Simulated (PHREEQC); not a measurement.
PHREEQC input (ion-association model, phreeqc.dat):

```
SOLUTION 1
  temp 90
  units mol/kgw
  pH 7 charge
  S(6) 0.0116
  Cl 0.000996
  Al 9.2e-05
  Cu(2) 0.00036
END
```

Output (species under 1e-12 mol/kgw left out):

```
Initial solution 1.

-----------------------------Solution composition------------------------------

	Elements           Molality       Moles

	Al                9.200e-05   9.200e-05
	Cl                9.960e-04   9.960e-04
	Cu(2)             3.600e-04   3.600e-04
	S(6)              1.160e-02   1.160e-02

----------------------------Description of solution----------------------------

                                       pH  =   1.911      Charge balance
                                       pe  =   4.000
    Specific Conductance (µS/cm,  90°C)  = 14721
                        Density (g/cm³)  =   0.96607
                               Volume (L)  =   1.03636
                        Activity of water  =   1.000
                 Ionic strength (mol/kgw)  =   1.719e-02
                       Mass of water (kg)  =   1.000e+00
                 Total alkalinity (eq/kg)  =  -2.320e-02
                       Temperature (°C)  =  90.00
                  Electrical balance (eq)  =  -2.602e-18
 Percent error, 100*(Cat-|An|)/(Cat+|An|)  =  -0.00
                               Iterations  =  16
                                  Total H  = 1.110356e+02
                                  Total O  = 5.555262e+01

----------------------------Distribution of species----------------------------

                                               Log       Log       Log    mole V
   Species          Molality    Activity  Molality  Activity     Gamma  cm³/mol

   H+              1.392e-02   1.227e-02    -1.856    -1.911    -0.055      0.00
   OH-             3.737e-11   3.208e-11   -10.427   -10.494    -0.066     -5.01
   H2O             5.551e+01   9.995e-01     1.744    -0.000     0.000     18.66
Al            9.200e-05
   AlSO4+          6.533e-05   5.639e-05    -4.185    -4.249    -0.064     (0)
   Al+3            2.268e-05   7.294e-06    -4.644    -5.137    -0.493    -47.07
   Al(SO4)2-       3.239e-06   2.796e-06    -5.490    -5.553    -0.064     (0)
   AlOH+2          4.360e-07   2.467e-07    -6.361    -6.608    -0.247    -30.53
   AlHSO4+2        3.055e-07   1.682e-07    -6.515    -6.774    -0.259     (0)
   Al(OH)2+        8.978e-09   7.787e-09    -8.047    -8.109    -0.062     (0)
   Al(OH)3         2.018e-12   2.026e-12   -11.695   -11.693     0.002     (0)
Cl            9.960e-04
   Cl-             9.899e-04   8.508e-04    -3.004    -3.070    -0.066     17.00
   CuCl+           6.098e-06   5.249e-06    -5.215    -5.280    -0.065     -7.87
   CuCl2           4.254e-09   4.271e-09    -8.371    -8.369     0.002     70.03
Cu(2)         3.600e-04
   Cu+2            2.934e-04   1.680e-04    -3.532    -3.775    -0.242    -28.39
   CuSO4           6.047e-05   6.071e-05    -4.218    -4.217     0.002     17.28
   CuCl+           6.098e-06   5.249e-06    -5.215    -5.280    -0.065     -7.87
   CuCl2           4.254e-09   4.271e-09    -8.371    -8.369     0.002     70.03
   CuOH+           1.590e-10   1.369e-10    -9.799    -9.864    -0.065     (0)
   Cu2(OH)2+2      2.980e-12   1.640e-12   -11.526   -11.785    -0.259     (0)
S(6)          1.160e-02
   HSO4-           9.283e-03   7.996e-03    -2.032    -2.097    -0.065     41.23
   SO4-2           2.185e-03   1.224e-03    -2.661    -2.912    -0.252     14.71
   AlSO4+          6.533e-05   5.639e-05    -4.185    -4.249    -0.064     (0)
   CuSO4           6.047e-05   6.071e-05    -4.218    -4.217     0.002     17.28
   Al(SO4)2-       3.239e-06   2.796e-06    -5.490    -5.553    -0.064     (0)
   AlHSO4+2        3.055e-07   1.682e-07    -6.515    -6.774    -0.259     (0)

------------------------------Saturation indices-------------------------------

  Phase               SI** log IAP   log K(363 K,   1 atm)

  Al(OH)3(a)       -6.73      0.60    7.32  Al(OH)3
  Gibbsite         -4.52      0.60    5.12  Al(OH)3
  H2(g)           -12.09    -15.20   -3.12  H2
  H2O(g)           -0.16     -0.00    0.16  H2O
  O2(g)           -41.64    -44.75   -3.11  O2

**For a gas, SI = log10(fugacity). Fugacity = pressure * phi / 1 atm.
  For ideal gases, phi = 1.
```

This is a speciation only: nothing precipitates in the calculation. Constants without temperature data keep their 25 °C values here. Rows of some solids may be left out of the saturation table. The pe isn't typed and stays at its default of 4, so the indices of metals, sulfur and redox gases mean little. Solids whose constants lack an enthalpy keep their 25 °C log K in the table.
